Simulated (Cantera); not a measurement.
Input (Python, Cantera) and output of one run.

```python
import numpy as np
import cantera as ct

gas_names = """
    NO2 H2 NH3 NbO2 N2 H2O2
""".split()
cond_names = """
    NbO(s) NbO(L) Nb(cr) Nb(L)
""".split()


# ... load() reads the species with a 1 bar reference pressure and builds the phases ...
species = {s.name: s for s in load("nasa_gas.yaml", gas_names) + load("nasa_condensed.yaml", cond_names)}
# Each term lists the table entries of one substance; the one whose range holds T is used.
reactions = {
    '2 NO2(g) + 3 H2(g) + 4 NbO = 2 NH3(g) + 4 NbO2(g)':
        [(-2, ['NO2']), (-3, ['H2']), (-4, ['NbO(s)', 'NbO(L)']), (2, ['NH3']), (4, ['NbO2'])],
    'N2(g) + 3 Nb + 3 H2O2(g) = 2 NH3(g) + 3 NbO2(g)':
        [(-1, ['N2']), (-3, ['Nb(cr)', 'Nb(L)']), (-3, ['H2O2']), (2, ['NH3']), (3, ['NbO2'])],
}


def pick(names, T):
    return next(species[n] for n in names if species[n].thermo.min_temp <= T <= species[n].thermo.max_temp)


results = []
for label, terms in reactions.items():
    print(label)
    print("     T/K   dH/kJ  dS/(J/K)   dG/kJ   log10 K")
    for T in [300, 1675, 1775, 1875, 1975, 2075, 2175, 2275, 2375, 2475, 2575, 2675]:
        used = [(nu, pick(names, T)) for nu, names in terms]
        dH = sum(nu * s.thermo.h(T) for nu, s in used) / 1e6
        dS = sum(nu * s.thermo.s(T) for nu, s in used) / 1e3
        dG = dH - T * dS / 1e3
        logK = -dG * 1e6 / (ct.gas_constant * T * np.log(10))
        results.append((label, T, dH, dS, dG, logK, [s.name for _, s in used]))
        print(f"{T:8g} {dH:8.1f} {dS:8.1f} {dG:8.1f} {logK:8.2f}")
```

It prints:

```
2 NO2(g) + 3 H2(g) + 4 NbO = 2 NH3(g) + 4 NbO2(g)
     T/K   dH/kJ  dS/(J/K)   dG/kJ   log10 K
     300    718.2    420.2    592.2  -103.10
    1675    620.2    296.4    123.8    -3.86
    1775    612.2    291.8     94.4    -2.78
    1875    604.0    287.3     65.4    -1.82
    1975    595.5    282.8     36.9    -0.98
    2075    586.8    278.5      8.9    -0.22
    2175    577.7    274.2    -18.8     0.45
    2275    226.9    115.5    -36.0     0.83
    2375    217.5    111.5    -47.3     1.04
    2475    208.1    107.6    -58.3     1.23
    2575    198.7    103.9    -68.8     1.40
    2675    189.3    100.3    -79.0     1.54
N2(g) + 3 Nb + 3 H2O2(g) = 2 NH3(g) + 3 NbO2(g)
     T/K   dH/kJ  dS/(J/K)   dG/kJ   log10 K
     300   -283.0    199.6   -342.9    59.70
    1675   -318.6    156.5   -580.7    18.11
    1775   -322.1    154.4   -596.2    17.55
    1875   -325.8    152.4   -611.6    17.04
    1975   -329.7    150.4   -626.7    16.58
    2075   -333.8    148.4   -641.7    16.15
    2175   -338.2    146.3   -656.4    15.76
    2275   -342.9    144.2   -670.9    15.40
    2375   -348.0    142.0   -685.2    15.07
    2475   -353.4    139.8   -699.3    14.76
    2575   -359.3    137.4   -713.2    14.47
    2675   -365.7    135.0   -726.8    14.19
```

Cantera with NASA thermochemical tables; ideal gases at 1 bar, condensed phases pure. NbO: taken at fixed stoichiometry. Condensed species are held in their standard states even where they would react or evaporate.
